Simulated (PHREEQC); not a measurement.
BaCl2 is added in steps, without added water, to 1 kg of water holding 0.012 mol NiSO4, 0.17 mol KCl and 0.0054 mol H2SO4, at 25 °C. O2 is buffered at 0.21 atm. No CO2 enters from the air. Only these solids could form: Barite, Ni(OH)2, Ni4(OH)6SO4, Morenosite.

Base run: PHREEQC, ion-association model, wateq4f.dat. Each further column changes one thing. The table gives Ba+2 (mol/kgw).

| BaCl2 added (mol) | base | temperature from 25 to 50 °C | NiSO4 left out | temperature from 25 to 35 °C | no solid may form |
|---|---|---|---|---|---|
| 0 | 0 | 0 | 0 | 0 | 0 |
| 0.051 | 0.0336 | 0.0336 | 0.0456 | 0.0336 | 0.0436 |
| 0.119 | 0.102 | 0.102 | 0.114 | 0.102 | 0.109 |
| 0.17 | 0.153 | 0.153 | 0.165 | 0.153 | 0.159 |
| 0.221 | 0.204 | 0.204 | 0.216 | 0.204 | 0.210 |
| 0.289 | 0.272 | 0.272 | 0.284 | 0.272 | 0.277 |
| 0.34 | 0.323 | 0.323 | 0.335 | 0.323 | 0.328 |

The ionic strength passes 0.7 mol/kgw, the rough limit of the ion-association models, in part of: base; temperature from 25 to 50 °C; NiSO4 left out; temperature from 25 to 35 °C; no solid may form. Constants without temperature data keep their 25 °C values here. In at least one series the solution becomes supersaturated in solids that the run did not let form, among them Barite. Solids allowed in the column 'NiSO4 left out': Barite.
